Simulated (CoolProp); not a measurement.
A simple Rankine cycle with 1-butene: condensing at 333.15 K, boiler at 2.87 MPa, turbine inlet 404.5 K, turbine efficiency 0.8, pump efficiency 0.6, no recuperator. Each further row changes one setting.

Values from CoolProp's reference Helmholtz-energy equation of state, Lemmon 2005. It is a short technical equation, of lower accuracy than the large ones.

```tsv
case	thermal efficiency (%)	net work (kJ/kg)	heat in (kJ/kg)	turbine exit temperature (K)	volume ratio over the turbine
as stated	9.7	37.0	383	347.8	4.65
turbine inlet 424.5 K	9.9	43.6	440	374.2	4.26
condensing temperature 325.15 K	10.8	43.5	402	341.6	5.68
boiler pressure 2.01 MPa	7.8	32.9	421	369.7	2.82
turbine efficiency 0.7	8.2	31.5	383	350.6	4.71
```
